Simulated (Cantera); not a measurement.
Source: NASA polynomial tables (part measured, part estimated), evaluated in Cantera. Values are per mole of reaction as written; species without (g) are pure solids or liquids, kept so even where they would boil at 1 bar.

NO2(g) + Sr → NO(g) + SrO

```json
[
 {"T (K)": "675", "ΔH° (kJ)": "-531.6", "ΔS° (J/K)": "-21.3", "ΔG° (kJ)": "-517.2", "log10 K": "40.02"},
 {"T (K)": "700", "ΔH° (kJ)": "-531.4", "ΔS° (J/K)": "-21.1", "ΔG° (kJ)": "-516.7", "log10 K": "38.55"},
 {"T (K)": "725", "ΔH° (kJ)": "-531.3", "ΔS° (J/K)": "-20.8", "ΔG° (kJ)": "-516.2", "log10 K": "37.19"},
 {"T (K)": "750", "ΔH° (kJ)": "(withheld)", "ΔS° (J/K)": "(withheld)", "ΔG° (kJ)": "(withheld)", "log10 K": "(withheld)"},
 {"T (K)": "775", "ΔH° (kJ)": "(withheld)", "ΔS° (J/K)": "(withheld)", "ΔG° (kJ)": "(withheld)", "log10 K": "(withheld)"},
 {"T (K)": "800", "ΔH° (kJ)": "(withheld)", "ΔS° (J/K)": "(withheld)", "ΔG° (kJ)": "(withheld)", "log10 K": "(withheld)"},
 {"T (K)": "825", "ΔH° (kJ)": "-531.5", "ΔS° (J/K)": "-21.1", "ΔG° (kJ)": "-514.1", "log10 K": "32.55"}
]
```

Question: Fill in the missing entries.

Answer: 
- 750, ΔH° (kJ): -531.1
- 750, ΔS° (J/K): -20.6
- 750, ΔG° (kJ): -515.6
- 750, log10 K: 35.91
- 775, ΔH° (kJ): -530.9
- 775, ΔS° (J/K): -20.4
- 775, ΔG° (kJ): -515.1
- 775, log10 K: 34.72
- 800, ΔH° (kJ): -530.8
- 800, ΔS° (J/K): -20.2
- 800, ΔG° (kJ): -514.6
- 800, log10 K: 33.60
